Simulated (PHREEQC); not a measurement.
Model water analysis in mmol/kgw, 11 °C, pH 8.57, pe 12.9: Na 462; K 1.84; Ca 8.95; Mg 8.6; Cl 329; S(6) 90.1; Alkalinity (meq/kgw) 0.142; Sr 1.08.

Valence states are taken as typed.

The numbers come from PHREEQC with the ion-association model, wateq4f.dat.

Problem. The ionic strength comes out as 0.539 mol/kgw. What activity coefficients do Mg+2, SO4-2, KSO4-, CO3-2, MgHCO3+ get?

Solution. Mg+2 0.30, SO4-2 0.21, KSO4- 0.69, CO3-2 0.23, MgHCO3+ 0.65.

This is a speciation only: nothing precipitates in the calculation. The solution is supersaturated, for example in Celestite, so a real one may precipitate; this is no full list. Constants without temperature data keep their 25 °C values here.
